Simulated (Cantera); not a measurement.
A closed system holds: 1 mol CCl4, held at 0.100 bar.

Cantera equilibrium calculation (NASA polynomials, part measured and part estimated; ideal gas, pure solids and liquids). Candidate condensed phases: C; 14 gas species. Rates play no part.

Q: At 2425 K, list the 3 most abundant gas species with their mole fractions, and the condensed phases.

A: Cl 0.988, Cl2 0.0122, C2Cl2 7.39e-5. Condensed: C(graphite).
